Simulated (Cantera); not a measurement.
Feed: 1 mol Ti, 0.22 mol N₂, 38 mol H₂, 0.29 mol C₃H₈, at 290 Pa.

Cantera equilibrium calculation (NASA polynomials, part measured and part estimated; ideal gas, pure solids and liquids). Candidate condensed phases: C, C₆H₆, C₇H₈, C₈H₁₈, Ti, TiC, TiN; 93 gas species. Mutual solubility and eutectic melting of coexisting phases are not modelled. TiN, TiC: taken at fixed stoichiometry. Condensed phases not in the tables: solid solutions among these carbides, nitrides and lower oxides. Equilibrium is a limit: real reactors are often held back by kinetics, nucleation or transport. All values below are at 1127 °C.

Base state: H₂ 0.996, N₂ 0.00394, H 9.01e-5 (mole fractions); condensed: TiC(s) + TiN(s).

What changes in the equilibrium state with this change: Ti replaced by Ti(OiPr)₄?


| species | before | after |
|---|---|---|
| H₂ | 0.996 | 0.926 |
| CO | 0 | 0.0697 |
| N₂ | 0.00394 | 0.00382 |
| HCN | 2.74e-6 | 2.95e-5 |
| CH₄ | 1.10e-6 | 1.07e-5 |
| H | 9.01e-5 | 8.69e-5 |
| TiC(s), mol | 0.870 | 1.00 |
| TiN(s), mol | 0.130 | 0 |
| C(graphite), mol | 0 | 7.87 |
The feed counts by its element totals alone. TiC: taken at fixed stoichiometry. Further candidate phases: H₂O, TiO, TiO₂, Ti₂O₃, Ti₃O₅, Ti₄O₇.
